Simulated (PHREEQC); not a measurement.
PHREEQC input (ion-association model, wateq4f.dat):

```
SOLUTION_MASTER_SPECIES
  Tma  Tma+  0  Tma  74.145  # tetramethylammonium, taken as a free cation
SOLUTION_SPECIES
  Tma+ = Tma+
    -log_k 0
    -gamma 4.0 0
SOLUTION 1
  temp 25
  units mol/kgw
  pH 7 charge
  Na 0.2
  C(4) 0.0014
  Cl 0.00037
  Tma 0.00037
END
```

Output (species under 1e-08 mol/kgw left out):

```
Initial solution 1.

-----------------------------Solution composition------------------------------

	Elements           Molality       Moles

	C(4)              1.400e-03   1.400e-03
	Cl                3.700e-04   3.700e-04
	Na                2.000e-01   2.000e-01
	Tma               3.700e-04   3.700e-04

----------------------------Description of solution----------------------------

                                       pH  =  13.147      Charge balance
                                       pe  =   4.000
                        Activity of water  =   0.993
                 Ionic strength (mol/kgw)  =   2.003e-01
                       Mass of water (kg)  =   1.000e+00
                 Total alkalinity (eq/kg)  =   2.000e-01
                       Total CO2 (mol/kg)  =   1.400e-03
                       Temperature (°C)  =  25.00
                  Electrical balance (eq)  =  -1.924e-14
 Percent error, 100*(Cat-|An|)/(Cat+|An|)  =  -0.00
                               Iterations  =  10
                                  Total H  = 1.112096e+02
                                  Total O  = 5.570762e+01

----------------------------Distribution of species----------------------------

                                               Log       Log       Log    mole V
   Species          Molality    Activity  Molality  Activity     Gamma  cm³/mol

   OH-             1.972e-01   1.394e-01    -0.705    -0.856    -0.151     (0)
   H2O             5.551e+01   9.932e-01     1.744    -0.003     0.000     18.07
C(4)          1.400e-03
   NaCO3-          7.472e-04   5.575e-04    -3.127    -3.254    -0.127     (0)
   CO3-2           6.523e-04   2.021e-04    -3.186    -3.694    -0.509     (0)
   HCO3-           4.120e-07   3.074e-07    -6.385    -6.512    -0.127     (0)
   NaHCO3          2.445e-08   2.561e-08    -7.612    -7.592     0.020     (0)
Cl            3.700e-04
   Cl-             3.700e-04   2.633e-04    -3.432    -3.579    -0.148     (0)
Na            2.000e-01
   Na+             1.993e-01   1.481e-01    -0.701    -0.829    -0.129     (0)
   NaCO3-          7.472e-04   5.575e-04    -3.127    -3.254    -0.127     (0)
   NaHCO3          2.445e-08   2.561e-08    -7.612    -7.592     0.020     (0)
Tma           3.700e-04
   Tma+            3.700e-04   2.657e-04    -3.432    -3.576    -0.144     (0)

------------------------------Saturation indices-------------------------------

  Phase               SI** log IAP   log K(298 K,   1 atm)

  CO2(g)          -11.84    -13.30   -1.47  CO2
  H2(g)           -34.29    -37.44   -3.15  H2
  H2O(g)           -1.51     -0.00    1.51  H2O
  Halite           -5.99     -4.41    1.58  NaCl
  Nahcolite        -6.79     -7.34   -0.55  NaHCO3
  Natron           -4.07     -5.38   -1.31  Na2CO3:10H2O
  O2(g)           -14.61    -17.50   -2.89  O2
  Thermonatrite    -5.48     -5.36    0.12  Na2CO3:H2O
  Trona           -11.91    -12.70   -0.80  NaHCO3:Na2CO3:2H2O

**For a gas, SI = log10(fugacity). Fugacity = pressure * phi / 1 atm.
  For ideal gases, phi = 1.
```

This is a speciation only: nothing precipitates in the calculation. (CH3)4N+ isn't in the database: it is added as a free cation with an ion size of 4 Å. Rows of some solids may be left out of the saturation table. The pe isn't typed and stays at its default of 4, so the indices of metals, sulfur and redox gases mean little.
